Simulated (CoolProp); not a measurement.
The fluid at 361.89 K and 0.202 MPa is compressed adiabatically to 0.41 MPa with isentropic efficiency 0.9. The same conditions are run with several fluids, on thermodynamics alone (safety and materials aside).

Model: reference Helmholtz-energy equation of state of each fluid (R1234ze(Z): Akasaka 2019; R1132(E): Akasaka 2024; R141b: Lemmon 2006; neopentane: Lemmon 2006; chlorine: Thol 2021), in CoolProp.

Q: Rank R1234ze(Z), R1132(E), R141b, neopentane, chlorine by work (kJ/kg), highest first.

A: R1132(E) (38.1), chlorine (35.8), neopentane (31.7), R1234ze(Z) (20.3), R141b (19.8)

```tsv
fluid	final temperature (K)	final density (kg/m³)
R1234ze(Z)	385.8	15.6
R1132(E)	398.4	8.07
R141b	388.0	15.9
neopentane	379.8	10.1
chlorine	435.2	8.16
```
